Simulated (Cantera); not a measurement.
Charge: 1 mol TEOS, a varied amount of N2O, equilibrated at 0.133 bar.

Cantera equilibrium calculation (NASA polynomials, part measured and part estimated; ideal gas, pure solids and liquids). Candidate condensed phases: C, C6H6, C7H8, C8H18, H2O, Si, SiC, SiO2, Si2N2O, Si3N4; 151 gas species. The feed counts by its element totals alone. Mutual solubility and eutectic melting of coexisting phases are not modelled. The tables hold silica as quartz up to 1696 K and as liquid above; real silica turns to tridymite and cristobalite and melts near 1996 K. Kinetics and transport are ignored.

### Question
What condenses at these points (T in K, n(N2O) in mol): (1548, 0.43); (1948, 1.4); (1548, 0.55); (1698, 0.49); (1448, 0.72); (1898, 0.49); (1748, 0.94)?

### Answer
```tsv
T (K)	n(N2O) in mol	condensed phases	Si condensed (%)
1548	0.43	C + SiC + Si2N2O	99.0
1948	1.4	C + SiC	95.6
1548	0.55	C + Si2N2O	99.1
1698	0.49	C + SiC	98.2
1448	0.72	C + SiO2 + Si2N2O	100.0
1898	0.49	C + SiC	96.8
1748	0.94	C + SiC	97.7
```
